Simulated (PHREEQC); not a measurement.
PHREEQC input (Pitzer model, pitzer.dat):

```
SOLUTION 1
  temp 25
  units mol/kgw
  pH 7 charge
  C(4) 1.1
  K 2.2
  S(6) 0.026
  Na 0.052
END
```

Output (species under 1e-10 mol/kgw left out):

```
Initial solution 1.

-----------------------------Solution composition------------------------------

	Elements           Molality       Moles

	C(4)              1.100e+00   1.100e+00
	K                 2.200e+00   2.200e+00
	Na                5.200e-02   5.200e-02
	S(6)              2.600e-02   2.600e-02

----------------------------Description of solution----------------------------

                                       pH  =  11.919      Charge balance
                                       pe  =   4.000
    Specific Conductance (µS/cm,  25°C)  = 103904
                        Density (g/cm³)  =   1.11852
                               Volume (L)  =   1.03338
                        Activity of water  =   0.951
                 Ionic strength (mol/kgw)  =   3.371e+00
                       Mass of water (kg)  =   1.000e+00
                 Total alkalinity (eq/kg)  =   2.200e+00
                       Total CO2 (mol/kg)  =   1.100e+00
                       Temperature (°C)  =  25.00
                  Electrical balance (eq)  =  -4.129e-12
 Percent error, 100*(Cat-|An|)/(Cat+|An|)  =  -0.00
                               Iterations  =  18
                         Gamma iterations  =   4
                      Osmotic coefficient  =   0.81858
                         Density of water  =   0.99704
                                  Total H  = 1.110268e+02
                                  Total O  = 5.891739e+01

----------------------------Distribution of species----------------------------

                                                    MacInnes  MacInnes
                                MacInnes       Log       Log       Log    mole V
   Species          Molality    Activity  Molality  Activity     Gamma  cm³/mol

   OH-             7.178e-03   7.996e-03    -2.144    -2.097     0.047      1.27
   H2O             5.551e+01   9.513e-01     1.744    -0.022     0.000     18.07
C(4)          1.100e+00
   CO3-2           1.093e+00   1.365e-01     0.039    -0.865    -0.903      4.96
   HCO3-           7.178e-03   3.590e-03    -2.144    -2.445    -0.301     32.02
   CO2             7.871e-09   9.977e-09    -8.104    -8.001     0.103     34.43
K             2.200e+00
   K+              2.200e+00   1.029e+00     0.342     0.012    -0.330     10.96
Na            5.200e-02
   Na+             5.200e-02   1.829e-02    -1.284    -1.738    -0.454      0.59
S(6)          2.600e-02
   SO4-2           2.600e-02   1.377e-03    -1.585    -2.861    -1.276     23.35

------------------------------Saturation indices-------------------------------

  Phase               SI** log IAP   log K(298 K,   1 atm)

  Arcanite         -0.96     -2.84   -1.88  K2SO4
  Burkeite        -16.24    -17.01   -0.77  Na6CO3(SO4)2
  CO2(g)           -6.53     -8.00   -1.47  CO2
  Glaserite        -3.62     -7.42   -3.80  NaK3(SO4)2
  H2O(g)           -1.52     -0.02    1.50  H2O
  Kalicinite       -2.83    -12.77   -9.94  KHCO3
  Mirabilite       -5.31     -6.55   -1.24  Na2SO4:10H2O
  Misenite        -80.64    -91.45  -10.81  K8H6(SO4)7
  Nahcolite        -3.78    -14.52  -10.74  NaHCO3
  Natron           -3.73     -4.56   -0.82  Na2CO3:10H2O
  Thenardite       -6.04     -6.34   -0.30  Na2SO4
  Trona            -7.52    -18.91  -11.38  Na3H(CO3)2:2H2O

**For a gas, SI = log10(fugacity). Fugacity = pressure * phi / 1 atm.
  For ideal gases, phi = 1.
```

No solid was allowed to form. In brines, pH and single-ion activities rest on the MacInnes convention. Rows of some solids may be left out of the saturation table. The pe isn't typed and stays at its default of 4, so the indices of metals, sulfur and redox gases mean little.
